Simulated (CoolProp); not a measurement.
A single-stage vapour-compression cycle with 1-butene: evaporating at 287.15 K (dew point), condensing at 308.15 K (bubble point), superheat 8 K, subcooling 2 K, compressor efficiency 0.6, no pressure losses. Each further row changes one setting.

Model: reference Helmholtz-energy equation of state, Lemmon 2005, in CoolProp. It is a short technical equation, of lower accuracy than the large ones.

```tsv
case	cooling COP	pressure ratio	discharge temperature (K)	refrigerating effect (kJ/kg)	volumetric capacity (kJ/m³)
as stated	(withheld)	1.90	326.4	341	1740
evaporating temperature 292.15 K	10.4	1.61	323.7	347	2070
condensing temperature 303.15 K	(withheld)	(withheld)	(withheld)	353	1800
subcooling 7 K	(withheld)	1.90	326.4	353	1800
superheat 18 K	7.69	1.90	(withheld)	357	1750
compressor efficiency 0.5	(withheld)	1.90	331.5	341	1740
```

Problem. Fill in the missing entries.

Solution. 
- as stated, cooling COP: 7.65
- condensing temperature 303.15 K, cooling COP: 10.2
- condensing temperature 303.15 K, pressure ratio: 1.64
- condensing temperature 303.15 K, discharge temperature (K): 319.4
- subcooling 7 K, cooling COP: 7.91
- superheat 18 K, discharge temperature (K): 336.7
- compressor efficiency 0.5, cooling COP: 6.37
